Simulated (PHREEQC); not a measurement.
Predominance of Fe at 10 °C: total Fe 1e-05 mol/kgw, in an inert sodium salt; pH is set by adding NaOH or an inert acid, and the ionic strength runs from 0.0010 to 0.12 mol/kgw over the map. No CO2 enters from the air. The second axis is pe, inside the stability field of water, with full redox equilibrium. Only these solids could form: Hematite, Magnetite.  Each point names the form that holds most of the Fe.

Model: ion-association model, wateq4f.dat, run in PHREEQC.

**Question.** Which form predominates at each of these points? (1) pH 10, pe -8.5 (Eh -0.48 V); (2) pH 11, pe -2.5 (Eh -0.14 V); (3) pH 3, pe 0.5 (Eh 0.03 V); (4) pH 2, pe 5 (Eh 0.28 V); (5) pH 3, pe 14 (Eh 0.79 V); (6) pH 13, pe -11.5 (Eh -0.65 V).

**Answer.** (1) Magnetite (solid); (2) Hematite (solid); (3) Fe+2; (4) Fe+2; (5) Hematite (solid); (6) Magnetite (solid).

Phases and species missing from the database can't appear, and slow reactions may keep a real system off this map. At this temperature some constants are extrapolated from 25 °C, and those without enthalpy data are left unchanged. Solid Fe(OH)2 and iron metal are not in the database.
